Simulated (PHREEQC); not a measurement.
Acid mine or pickling water

Synthetic water in mmol/kgw, 25 °C, pH 3.17, pe 11.4:

| constituent | mmol/kgw |
|---|---|
| Na | 78.4 |
| K | 15.3 |
| Ca | 21.2 |
| Mg | 4.99 |
| Cl | 56 |
| S(6) | 45.7 |
| Ba | 0.02 |
| Ni | 0.0199 |
| Zn | 0.13 |
| Cu(2) | 0.427 |
| Pb | 2.23 |
| Fe(3) | 0.221 |

Valence states are taken as typed.

All values are PHREEQC results (ion-association model, wateq4f.dat), not measurements.

Precipitation was switched off in this run.

Question: Predict the ionic strength, charge-balance error.

Answer: ionic strength 0.169 mol/kgw; charge-balance error 2.7 %.

Question: In which forms is Ca present?

Answer: Ca+2 63 %, CaSO4 37 % of the Ca.

The solution is supersaturated, for example in Barite, Anglesite, so a real one may precipitate; this is no full list.
